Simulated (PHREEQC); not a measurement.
PHREEQC input (ion-association model, wateq4f.dat):

```
SOLUTION_MASTER_SPECIES
  An  An-  0  An  62.0  # stands for a non-complexing anion
SOLUTION_SPECIES
  An- = An-
    -log_k 0
    -gamma 3.0 0
  PO4-3 + 3H+ = H3PO4  # constants of phreeqc.dat
    -log_k 21.721
    -delta_h -10.1 kJ
PHASES
  Fix_H+
    H+ = H+
    -log_k 0
SOLUTION 1
  temp 25
  units mmol/kgw
  pH 7 charge
  Cl 9.8
  Pb 3.3
  Ni 1.6
  P 0.42
  Na 5.42
  An 5
END
SELECTED_OUTPUT 1
  -reset false
  -pH true
  -pe true
  -ionic_strength true
  -water true
  -totals Cl Na Ni P Pb
  -molalities Hfo_wOH Hfo_wOH2+ Hfo_wO- Hfo_sOH Hfo_sOH2+ Hfo_sO- Hfo_sONi+ Hfo_wONi+ Hfo_sOPb+ Hfo_wOPb+
    Hfo_wH2PO4 Hfo_wHPO4- Hfo_wPO4-2
  -saturation_indices Litharge Cotunnite Laurionite Clpyromorphite Hxypyromorphite Ni(OH)2 Ni3(PO4)2 Halite
USER_PUNCH 1
  -headings sigma psi
  10 PUNCH EDL("sigma", "Hfo"), EDL("psi", "Hfo")
PRINT
  -reset false
USE solution 1
SURFACE 1
  Hfo_wOH 0.0157303 600 7
  Hfo_sOH 0.000393258
EQUILIBRIUM_PHASES 1
  Fix_H+ -3 HAn 10
    -force_equality true
  O2(g) -0.68 10
END
# ... the last block is repeated for the other 16 points of pH, with NaOH or the acid as the point needs
```

Selected output (columns that matter, 17 of 17 rows; pH added in front):

```
pH	mu	Cl	Na	Ni	P	Pb	si_Litharge	si_Cotunnite	si_Clpyromorphite	si_Hxypyromorphite	si_Ni(OH)2	si_Ni3(PO4)2	si_Halite	sigma
3	0.026594	0.0097999	0.00542	0.0016	4.3285e-10	0.0030055	-9.5912	-2.3056	-1.125	-17.663	-7.8718	-23.979	-6.0169	0.33383
3.5	0.0248	0.0097999	0.00542	0.0016	2.3632e-10	0.0029038	-8.6001	-2.3097	1.1528	-14.888	-6.8644	-22.411	-6.0126	0.30041
4	0.023059	0.0097999	0.00542	0.0015998	1.6511e-10	0.0027678	-7.6148	-2.3189	3.6537	-11.889	-5.857	-20.674	-6.008	0.2491
4.5	0.019935	0.0097999	0.00542	0.0015988	1.4195e-10	0.0021155	-6.7204	-2.4076	5.9559	-9.0956	-4.8428	-18.75	-5.9959	0.19025
5	0.015484	0.0097999	0.00542	0.0015929	1.2857e-10	0.00088499	-6.0815	-2.7368	7.0497	-7.5177	-3.8209	-16.762	-5.9741	0.13813
5.5	0.014223	0.0097997	0.0068626	0.0015587	1.4794e-10	0.00020012	-5.7232	-3.3628	7.0139	-7.0614	-2.8229	-14.659	-5.8619	0.10147
6	0.014549	0.0097993	0.008768	0.0013759	2.1462e-10	3.4727e-05	-5.489	-4.1265	6.5943	-6.982	-1.8792	-12.555	-5.755	0.073733
6.5	0.014456	0.009799	0.010804	0.00083553	3.4355e-10	6.3936e-06	-5.2336	-4.8696	6.2718	-6.8053	-1.0954	-10.937	-5.6634	0.05309
7	0.014249	0.0097986	0.012655	0.00026483	7.5171e-10	1.2478e-06	-4.9727	-5.6072	6.089	-6.4888	-0.5934	-10.09	-5.5937	0.037032
7.5	0.014338	0.0097985	0.013697	4.5984e-05	2.989e-09	2.2593e-07	-4.8002	-6.4347	5.8299	-6.248	-0.3552	-9.7897	-5.5594	0.023189
8	0.014536	0.0097984	0.014249	6.0321e-06	1.8602e-08	4.524e-08	-4.6975	-7.3326	5.4762	-6.1014	-0.2416	-9.6933	-5.5428	0.012355
8.5	0.014716	0.0097983	0.014627	7.3669e-07	1.4284e-07	1.2153e-08	-4.6242	-8.2598	5.0868	-5.9905	-0.1668	-9.6395	-5.532	0.0039775
9	0.014889	0.0097982	0.014965	9.5855e-08	1.1775e-06	4.6032e-09	-4.5583	-9.1945	4.6907	-5.8863	-0.1008	-9.5915	-5.5227	-0.0035367
9.5	0.015122	0.0097982	0.015374	1.9078e-08	9.4851e-06	2.6099e-09	-4.4809	-10.118	4.2985	-5.7781	-0.0233	-9.5451	-5.5117	-0.011991
10	0.015602	0.0097981	0.016044	1.1223e-08	6.267e-05	2.4528e-09	-4.3639	-11.002	3.8296	-5.7463	0.0937	-9.5629	-5.4946	-0.023147
10.5	0.016677	0.0097979	0.017286	1.7453e-08	0.00022475	4.1708e-09	-4.1686	-11.81	2.927	-6.1472	0.2889	-9.8953	-5.4654	-0.038443
11	0.01842	0.0097977	0.019309	5.0428e-08	0.00036787	1.433e-08	-3.8884	-12.535	1.366	-7.2058	0.5691	-10.694	-5.4222	-0.059736
```

Along this series the solution becomes supersaturated in solids that the run did not let form, among them Clpyromorphite, Ni(OH)2. H3PO4, which wateq4f.dat lacks, is added to it with the constant of phreeqc.dat. The database has no phosphate complexes of Pb, Ni. The oxide is taken as insoluble; below pH 4 it would dissolve.
